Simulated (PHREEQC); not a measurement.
0.085 g of hydrous ferric oxide (600 m²/g; 0.2 weak and 0.005 strong sites per Fe, Dzombak-Morel constants, diffuse double layer) in 1 kg of water with 0.1 mol/kgw of an inert sodium salt, at 25 °C; the pH is set by adding NaOH or the inert anion's acid. Oxygen alone is held at its pressure in air (log pO2 = -0.68). No CO2 enters from the air. Nothing may precipitate in this run.

Base run: PHREEQC, ion-association model, wateq4f.dat. Each further column changes one thing. The table gives surface charge σ (C/m²).

```csv
pH,base,background salt from 0.1 to 0.01 mol/kgw,oxide from 0.085 to 0.43 g/kgw,0.00069 mol/kgw CuCl2 added
3,0.363,0.325,0.363,0.363
3.5,0.350,0.275,0.350,0.351
4.5,0.272,0.160,0.273,0.277
5,0.215,0.113,0.215,0.238
5.5,0.159,0.077,0.159,0.241
6.5,0.074,0.030,0.074,0.282
7,0.045,0.017,0.045,0.264
7.5,0.022,0.008,0.022,0.212
8.5,-0.014,-0.005,-0.014,0.089
9,-0.034,-0.013,-0.034,0.049
```

The oxide is taken as insoluble; below pH 4 it would dissolve. In at least one series the solution becomes supersaturated in solids that the run did not let form, among them Tenorite, Atacamite. The database's constant for dissolved Cu(OH)2 is higher than later reviews accept.
